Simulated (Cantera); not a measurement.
An isothermal, constant-pressure homogeneous reactor starts with 0.218 % C2H6, 0.467 % O2, 99.3 % N2, equivalence ratio 1.6, at 1373 K and 170000 Pa.

Cantera simulation using GRI-Mech 3.0 (53 species, 325 reactions); the numbers are that mechanism's predictions, not measurements.

One state of this run: x C2H6 = 3.90e-8; x O2 = 8.89e-6; x CO = 0.00338; x C2H = 6.88e-12; x HCN = 3.36e-6; x H2O = 0.00421; x C2H4 = 4.86e-7. x: mole fraction; the columns are a selection and need not sum to one.

Question: Which value of t (s) does it belong to?
(A) 0.0195
(B) 0.000102
(C) 0.269
(D) 1.00

Answer: C, 0.269
